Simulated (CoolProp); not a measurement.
Vapour-liquid equilibrium of R125 (1) + CF3OCH3 (HFE-143m) (2) at 268.7 K; x and y are mole fractions of (1).

The numbers come from the multi-fluid Helmholtz-energy mixture model, Lemmon 2005 and Akasaka 2012; pair parameters Bell 2016 in CoolProp.

Problem. Give the bubble pressure and the first vapour's composition at x = 0.05, 0.2, 0.35. Is there an azeotrope?

Solution. x = 0.05: 0.2340 MPa, y = 0.107; x = 0.2: 0.2831 MPa, y = 0.368; x = 0.35: 0.3353 MPa, y = 0.560. No azeotrope shows between x = 0.05 and 0.95.

Pair parameters are fitted to limited data, so mixtures are less certain than the pure fluids.
